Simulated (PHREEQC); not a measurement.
PHREEQC input (ion-association model, phreeqc.dat):

```
SOLUTION 1
  temp 41
  units mol/kgw
  pH 7 charge
  N(5) 0.024
  Cl 0.00442
  Ca 0.0016
  Cu(2) 0.00061
END
```

Output (species under 1e-12 mol/kgw left out):

```
Initial solution 1.

-----------------------------Solution composition------------------------------

	Elements           Molality       Moles

	Ca                1.600e-03   1.600e-03
	Cl                4.420e-03   4.420e-03
	Cu(2)             6.100e-04   6.100e-04
	N(5)              2.400e-02   2.400e-02

----------------------------Description of solution----------------------------

                                       pH  =   1.680      Charge balance
                                       pe  =   4.000
    Specific Conductance (µS/cm,  41°C)  = 13185
                        Density (g/cm³)  =   0.99282
                               Volume (L)  =   1.00902
                        Activity of water  =   0.999
                 Ionic strength (mol/kgw)  =   3.061e-02
                       Mass of water (kg)  =   1.000e+00
                 Total alkalinity (eq/kg)  =  -2.400e-02
                       Temperature (°C)  =  41.00
                  Electrical balance (eq)  =   6.161e-12
 Percent error, 100*(Cat-|An|)/(Cat+|An|)  =   0.00
                               Iterations  =   8
                                  Total H  = 1.110364e+02
                                  Total O  = 5.557822e+01

----------------------------Distribution of species----------------------------

                                               Log       Log       Log    mole V
   Species          Molality    Activity  Molality  Activity     Gamma  cm³/mol

   H+              2.400e-02   2.088e-02    -1.620    -1.680    -0.060      0.00
   OH-             1.783e-12   1.495e-12   -11.749   -11.825    -0.076     -3.59
   H2O             5.551e+01   9.991e-01     1.744    -0.000     0.000     18.16
Ca            1.600e-03
   Ca+2            1.600e-03   8.398e-04    -2.796    -3.076    -0.280    -17.65
Cl            4.420e-03
   Cl-             4.412e-03   3.709e-03    -2.355    -2.431    -0.075     18.44
   CuCl+           8.010e-06   6.746e-06    -5.096    -5.171    -0.075     -2.56
   CuCl2           1.572e-08   1.583e-08    -7.804    -7.800     0.003     46.08
Cu(2)         6.100e-04
   Cu+2            6.020e-04   3.213e-04    -3.220    -3.493    -0.273    -26.43
   CuCl+           8.010e-06   6.746e-06    -5.096    -5.171    -0.075     -2.56
   CuCl2           1.572e-08   1.583e-08    -7.804    -7.800     0.003     46.08
   CuOH+           1.825e-10   1.537e-10    -9.739    -9.813    -0.075     (0)
N(5)          2.400e-02
   NO3-            2.400e-02   2.004e-02    -1.620    -1.698    -0.078     30.85

------------------------------Saturation indices-------------------------------

  Phase               SI** log IAP   log K(314 K,   1 atm)

  H2(g)           -11.45    -14.58   -3.13  H2
  H2O(g)           -1.12     -0.00    1.12  H2O
  O2(g)           -55.34    -58.33   -2.99  O2

**For a gas, SI = log10(fugacity). Fugacity = pressure * phi / 1 atm.
  For ideal gases, phi = 1.
```

No solid was allowed to form. Complexes and solids missing from the database can't appear. Constants without temperature data keep their 25 °C values here. Rows of some solids may be left out of the saturation table. The pe isn't typed and stays at its default of 4, so the indices of metals, sulfur and redox gases mean little. Solids whose constants lack an enthalpy keep their 25 °C log K in the table.
